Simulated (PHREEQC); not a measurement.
Part of a PHREEQC output (ion-association model, phreeqc.dat) (species under 1e-09 mol/kgw left out):

```
Initial solution 1.

-----------------------------Solution composition------------------------------

	Elements           Molality       Moles

	Cl                1.560e-04   1.560e-04
	N(5)              5.500e-02   5.500e-02
	Na                5.500e-02   5.500e-02
	Pb                7.800e-05   7.800e-05

----------------------------Description of solution----------------------------

                                       pH  =   6.141      Charge balance
                                       pe  =   4.000
    Specific Conductance (µS/cm,  25°C)  = 5790
                        Density (g/cm³)  =   1.00016
                               Volume (L)  =   1.00453
                        Activity of water  =   0.998
                 Ionic strength (mol/kgw)  =   5.519e-02
                       Mass of water (kg)  =   1.000e+00
                 Total alkalinity (eq/kg)  =  -5.477e-18
                       Temperature (°C)  =  25.00
                  Electrical balance (eq)  =  -9.225e-19
 Percent error, 100*(Cat-|An|)/(Cat+|An|)  =  -0.00
                               Iterations  =   5
                                  Total H  = 1.110124e+02
                                  Total O  = 5.567122e+01

----------------------------Distribution of species----------------------------

                                               Log       Log       Log    mole V
   Species          Molality    Activity  Molality  Activity     Gamma  cm³/mol

   H+              8.513e-07   7.234e-07    -6.070    -6.141    -0.071      0.00
   OH-             1.735e-08   1.397e-08    -7.761    -7.855    -0.094     -3.86
   H2O             5.551e+01   9.981e-01     1.744    -0.001     0.000     18.07
Cl            1.560e-04
   Cl-             1.558e-04   1.259e-04    -3.807    -3.900    -0.093     18.26
   PbCl+           1.548e-07   1.262e-07    -6.810    -6.899    -0.089      8.07
N(5)          5.500e-02
   NO3-            5.498e-02   4.394e-02    -1.260    -1.357    -0.097     29.69
   PbNO3+          2.007e-05   1.637e-05    -4.697    -4.786    -0.089     (0)
Na            5.500e-02
   Na+             5.500e-02   4.506e-02    -1.260    -1.346    -0.087     -1.20
Pb            7.800e-05
   Pb+2            5.694e-05   2.518e-05    -4.245    -4.599    -0.354    -15.00
   PbNO3+          2.007e-05   1.637e-05    -4.697    -4.786    -0.089     (0)
   PbOH+           8.308e-07   6.775e-07    -6.081    -6.169    -0.089     (0)
   PbCl+           1.548e-07   1.262e-07    -6.810    -6.899    -0.089      8.07
   Pb2OH+3         2.395e-09   3.819e-10    -8.621    -9.418    -0.797     (0)

------------------------------Saturation indices-------------------------------

  Phase               SI** log IAP   log K(298 K,   1 atm)

  H2(g)           -20.33    -23.43   -3.10  H2
  H2O(g)           -1.50     -0.00    1.50  H2O
  Halite           -6.82     -5.25    1.57  NaCl
  O2(g)           -42.63    -45.52   -2.89  O2
  Pb(OH)2          -0.47      7.68    8.15  Pb(OH)2

**For a gas, SI = log10(fugacity). Fugacity = pressure * phi / 1 atm.
  For ideal gases, phi = 1.
```

What share of the Pb does its main species hold, and what mean charge does dissolved Pb carry?

Pb+2 holds 73 % of the Pb; over all its species the charge per Pb is 1.73.

No solid was allowed to form. Rows of some solids may be left out of the saturation table. The pe isn't typed and stays at its default of 4, so the indices of metals, sulfur and redox gases mean little.
